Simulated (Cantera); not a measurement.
Charge: 1 mol Ti(NMe2)4, 13 mol O2, 260 mol H2, 12 mol H2O, held at 1925 K and 29.0 Pa.

These are equilibrium values from Cantera (NASA tables, ideal gas, pure condensed phases), not measurements of a reactor. Candidate condensed phases: C, C6H6, C7H8, C8H18, H2O, Ti, TiC, TiN, TiO, TiO2, Ti2O3, Ti3O5, Ti4O7; 139 gas species. The feed counts by its element totals alone. Condensed phases not in the tables: Magnéli phases beyond Ti4O7. The numbers say what is thermodynamically allowed, not how fast it happens.

Problem. What is the equilibrium state?

Solution. 
```json
{
  "x(H2)": "0.823",
  "x(H2O)": "0.0924",
  "x(H)": "0.0509",
  "x(CO)": "0.0258",
  "x(N2)": "0.00663",
  "x(CO2)": "0.000674",
  "x(OH)": "0.000494",
  "x(TiO2)": "0.000157",
  "x(O)": "2.28e-5",
  "n(Ti4O7(s))": "0.237 mol",
  "gas_amount": "301.8 mol",
  "log10 activity of Ti3O5(s) (absent)": "-0.03",
  "log10 activity of Ti2O3(s) (absent)": "-0.56",
  "log10 activity of Ti(β) (absent)": "-6.82"
}
```
